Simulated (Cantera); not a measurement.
Input (Python, Cantera):

```python
import numpy as np
import cantera as ct

gas = ct.Solution("gri30.yaml")
gas.TPX = 700, 10000, {'C2H6': 1, 'O2': 2.92, 'N2': 12.3}
flame = ct.FreeFlame(gas, width=0.2)
flame.set_refine_criteria(ratio=3, slope=0.08, curve=0.16)
flame.transport_model = "mixture-averaged"
flame.solve(loglevel=0, auto=True)
z, T = flame.grid, flame.T
thick = (T[-1] - T[0]) / np.gradient(T, z).max()
show = ['C2H6', 'O2', 'CH3', 'CO', 'OH', 'HCO']
print(f"laminar burning velocity  {flame.velocity[0] * 100:.3f} cm/s")
print(f"burnt temperature         {T[-1]:.1f} K")
print(f"thermal thickness         {thick * 1e3:.4f} mm")
print(f"grid points               {len(z)}")
z0 = z[flame.heat_release_rate.argmax()]
print(f"{'z/mm':>9s}{'T/K':>9s}{'u/(m/s)':>9s}" + "".join(f"{s:>11s}" for s in show))
rows = []
for k in (-3, -2, -1.5, -1, -0.5, -0.25, 0, 0.25, 0.5, 1, 2, 4, 8):
    zz = z0 + k * thick
    rows.append([k * thick, np.interp(zz, z, T), np.interp(zz, z, flame.velocity),
                 *(np.interp(zz, z, flame.X[gas.species_index(s)]) for s in show)])
    print(f"{rows[-1][0] * 1e3:9.3f}{rows[-1][1]:9.1f}{rows[-1][2]:9.3f}" + "".join(f"{x:11.3e}" for x in rows[-1][3:]))
```

It prints:

```
laminar burning velocity  202.645 cm/s
burnt temperature         2287.5 K
thermal thickness         2.4735 mm
grid points               160
     z/mm      T/K  u/(m/s)       C2H6         O2        CH3         CO         OH        HCO
   -7.420    700.1    2.030  6.156e-02  1.797e-01  1.972e-08  3.306e-06  5.935e-12  3.297e-16
   -4.947    701.3    2.040  6.135e-02  1.790e-01  2.520e-07  4.407e-05  6.668e-10  1.899e-13
   -3.710    706.7    2.064  6.102e-02  1.779e-01  1.642e-06  2.343e-04  2.031e-08  1.683e-11
   -2.473    752.4    2.220  5.925e-02  1.726e-01  3.304e-05  2.014e-03  1.424e-06  5.251e-09
   -1.237   1083.9    3.295  4.234e-02  1.409e-01  1.743e-03  1.857e-02  5.106e-05  2.976e-06
   -0.618   1451.2    4.537  1.724e-02  1.015e-01  6.296e-03  4.328e-02  4.000e-04  4.973e-05
    0.000   1800.8    5.749  1.302e-03  5.755e-02  4.369e-03  7.113e-02  2.311e-03  1.348e-04
    0.618   1965.7    6.308  1.036e-05  2.985e-02  6.226e-04  7.982e-02  5.696e-03  5.278e-05
    1.237   2006.7    6.433  1.922e-08  1.768e-02  5.075e-05  7.491e-02  7.965e-03  6.557e-06
    2.473   2023.7    6.462  1.763e-13  1.096e-02  2.947e-07  6.481e-02  9.105e-03  6.310e-08
    4.947   2035.1    6.477  1.073e-19  9.123e-03  5.471e-11  5.828e-02  9.199e-03  1.984e-08
    9.894   2046.4    6.505  3.389e-25  8.628e-03  2.359e-15  5.679e-02  9.139e-03  1.877e-08
   19.788   2064.5    6.553 -1.190e-29  8.177e-03  5.405e-16  5.653e-02  9.020e-03  1.747e-08
```

Model: GRI-Mech 3.0 (53 species, 325 reactions), integrated in Cantera. Burning velocities carry a grid error of a few per cent, more on coarse grids.
